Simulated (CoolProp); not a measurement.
The numbers come from the reference Helmholtz-energy equation of state, Akasaka 2012 in CoolProp.

Task: For CF3OCH3 (HFE-143m), give the phase and the Z, cv (kJ/(kg K)), speed of sound (m/s), Joule-Thomson coefficient (K/MPa) at 146.85 °C and 364 kPa; 146.85 °C and 1090 kPa; 146.85 °C and 1640 kPa.

Result: 
- 146.85 °C and 364 kPa: gas; Z 0.974, cv 1.04, speed of sound 190, Joule-Thomson coefficient 8.06
- 146.85 °C and 1090 kPa: gas; Z 0.921, cv 1.06, speed of sound 182, Joule-Thomson coefficient 8.33
- 146.85 °C and 1640 kPa: gas; Z 0.879, cv 1.07, speed of sound 175, Joule-Thomson coefficient 8.55
